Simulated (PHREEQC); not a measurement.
PHREEQC input (ion-association model, wateq4f.dat):

```
SOLUTION 1
  temp 20
  units mol/kgw
  pH 7 charge
  Br 0.01867
  Li 0.018
  S(6) 0.22
  Na 0.44
  K 0.00067
  C(4) 1 CO2(g) -2
END
```

Output:

```
Initial solution 1.

-----------------------------Solution composition------------------------------

	Elements           Molality       Moles

	Br                1.867e-02   1.867e-02
	C(4)              3.823e-04   3.823e-04  Equilibrium with CO2(g)
	K                 6.700e-04   6.700e-04
	Li                1.800e-02   1.800e-02
	Na                4.400e-01   4.400e-01
	S(6)              2.200e-01   2.200e-01

----------------------------Description of solution----------------------------

                                       pH  =   5.165      Charge balance
                                       pe  =   4.000
                        Activity of water  =   0.989
                 Ionic strength (mol/kgw)  =   5.543e-01
                       Mass of water (kg)  =   1.000e+00
                 Total alkalinity (eq/kg)  =   2.757e-17
                       Total CO2 (mol/kg)  =   3.823e-04
                       Temperature (°C)  =  20.00
                  Electrical balance (eq)  =  -1.665e-16
 Percent error, 100*(Cat-|An|)/(Cat+|An|)  =  -0.00
                               Iterations  =  14
                                  Total H  = 1.110125e+02
                                  Total O  = 5.638702e+01

----------------------------Distribution of species----------------------------

                                               Log       Log       Log    mole V
   Species          Molality    Activity  Molality  Activity     Gamma  cm³/mol

   H+              8.968e-06   6.837e-06    -5.047    -5.165    -0.118      0.00
   OH-             1.568e-09   9.823e-10    -8.805    -9.008    -0.203     (0)
   H2O             5.551e+01   9.892e-01     1.744    -0.005     0.000     18.05
Br            1.867e-02
   Br-             1.867e-02   1.378e-02    -1.729    -1.861    -0.132     (0)
C(4)          3.823e-04
   CO2             3.449e-04   3.919e-04    -3.462    -3.407     0.055     (0)
   HCO3-           3.421e-05   2.353e-05    -4.466    -4.628    -0.162     (0)
   NaHCO3          3.142e-06   3.570e-06    -5.503    -5.447     0.055     (0)
   NaCO3-          8.191e-10   5.634e-10    -9.087    -9.249    -0.162     (0)
   CO3-2           6.474e-10   1.450e-10    -9.189    -9.839    -0.650     (0)
H(0)          6.128e-22
   H2              3.064e-22   3.481e-22   -21.514   -21.458     0.055     (0)
K             6.700e-04
   K+              5.641e-04   3.602e-04    -3.249    -3.443    -0.195     (0)
   KSO4-           1.059e-04   7.282e-05    -3.975    -4.138    -0.162     (0)
Li            1.800e-02
   Li+             1.575e-02   1.108e-02    -1.803    -1.955    -0.153     (0)
   LiSO4-          2.247e-03   1.520e-03    -2.648    -2.818    -0.170     (0)
Na            4.400e-01
   Na+             3.802e-01   2.698e-01    -0.420    -0.569    -0.149     (0)
   NaSO4-          5.983e-02   4.115e-02    -1.223    -1.386    -0.162     (0)
   NaHCO3          3.142e-06   3.570e-06    -5.503    -5.447     0.055     (0)
   NaCO3-          8.191e-10   5.634e-10    -9.087    -9.249    -0.162     (0)
O(0)          0.000e+00
   O2              0.000e+00   0.000e+00   -51.169   -51.114     0.055     (0)
S(6)          2.200e-01
   SO4-2           1.578e-01   3.144e-02    -0.802    -1.503    -0.701     (0)
   NaSO4-          5.983e-02   4.115e-02    -1.223    -1.386    -0.162     (0)
   LiSO4-          2.247e-03   1.520e-03    -2.648    -2.818    -0.170     (0)
   KSO4-           1.059e-04   7.282e-05    -3.975    -4.138    -0.162     (0)
   HSO4-           2.839e-05   1.878e-05    -4.547    -4.726    -0.179     (0)

------------------------------Saturation indices-------------------------------

  Phase               SI** log IAP   log K(293 K,   1 atm)

  CO2(g)           -2.00     -3.41   -1.41  CO2
  H2(g)           -18.33    -21.46   -3.13  H2
  H2O(g)           -1.65     -0.00    1.64  H2O
  Mirabilite       -1.34     -2.69   -1.35  Na2SO4:10H2O
  Nahcolite        -4.60     -5.20   -0.59  NaHCO3
  Natron           -9.52    -11.02   -1.51  Na2CO3:10H2O
  O2(g)           -48.26    -51.11   -2.85  O2
  Thenardite       -2.47     -2.64   -0.17  Na2SO4
  Thermonatrite   -11.14    -10.98    0.16  Na2CO3:H2O
  Trona           -15.61    -16.18   -0.57  NaHCO3:Na2CO3:2H2O

**For a gas, SI = log10(fugacity). Fugacity = pressure * phi / 1 atm.
  For ideal gases, phi = 1.
```

This is a speciation only: nothing precipitates in the calculation. Species that the database lacks are ignored. Rows of some solids may be left out of the saturation table. The pe isn't typed and stays at its default of 4, so the indices of metals, sulfur and redox gases mean little.
